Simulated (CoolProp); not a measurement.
The fluid at 298.15 K and 0.612 MPa (gas) is heated at constant pressure to 334.8 K. The same conditions are run with several fluids, on thermodynamics alone (safety and materials aside).

Model: reference Helmholtz-energy equation of state of each fluid (normal hydrogen: Leachman 2009; nitrogen: Span 2000; R507A: Lemmon 2003; CHF3 (R23): Penoncello 2003; R125: Lemmon 2005), in CoolProp. Blends and air are pseudo-pure fits.

```tsv
fluid	heat (kJ/kg)	final density (kg/m³)
normal hydrogen	(withheld)	(withheld)
nitrogen	38.4	6.16
R507A	(withheld)	(withheld)
CHF3 (R23)	(withheld)	15.9
R125	(withheld)	(withheld)
```

Q: Some entries are withheld; supply them.

A: 
- normal hydrogen, heat (kJ/kg): 527
- normal hydrogen, final density (kg/m³): 0.442
- R507A, heat (kJ/kg): 35.4
- R507A, final density (kg/m³): 23.3
- CHF3 (R23), heat (kJ/kg): 29.1
- R125, heat (kJ/kg): 31.9
- R125, final density (kg/m³): 28.2
